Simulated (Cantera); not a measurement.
# Equilibrium for silicon oxide and oxynitride deposition: Si2H6 + NO + H2

A closed system holds: 1 mol Si2H6, a varied amount of NO, 1.8 mol H2, held at 0.0825 Torr.

Method: chemical equilibrium by Gibbs-energy minimisation in Cantera with the NASA 1993 tables (ideal gas, pure condensed phases). Candidate condensed phases: H2O, Si, SiO2, Si2N2O, Si3N4; 35 gas species. The feed counts by its element totals alone. Mutual solubility and eutectic melting of coexisting phases are not modelled. The tables hold silica as quartz up to 1696 K and as liquid above; real silica turns to tridymite and cristobalite and melts near 1996 K. Kinetics and transport are ignored.

Problem. Map the stable condensed phases over T = 700, 775, 850, 925, 1000, 1075, 1150, 1225, 1300, 1375 K and n(NO) in mol = 0.33, 0.41, 0.51, 0.64, 0.8, 1, 1.3, 1.6, 2, 2.5, 3.1.

Solution. 
```
T in K \ n(NO) in mol
         0.33 0.41 0.51 0.64  0.8    1  1.3  1.6    2  2.5  3.1
   1375     A    A    A    A    A    A    A    B    B    B    B
   1300     A    A    A    A    C    C    C    B    B    B    B
   1225     C    C    C    C    C    C    C    B    B    B    B
   1150     C    C    C    C    C    C    C    B    B    B    B
   1075     C    C    C    C    C    C    C    B    B    B    B
   1000     C    C    C    C    C    C    C    B    B    B    B
    925     C    C    C    C    C    C    C    B    B    B    B
    850     C    C    C    C    C    C    C    B    B    B    B
    775     C    C    C    C    C    C    C    B    B    B    B
    700     C    C    C    C    C    C    C    B    B    B    B
```
A: Si + Si2N2O; B: SiO2 + Si2N2O; C: Si + SiO2 + Si2N2O.
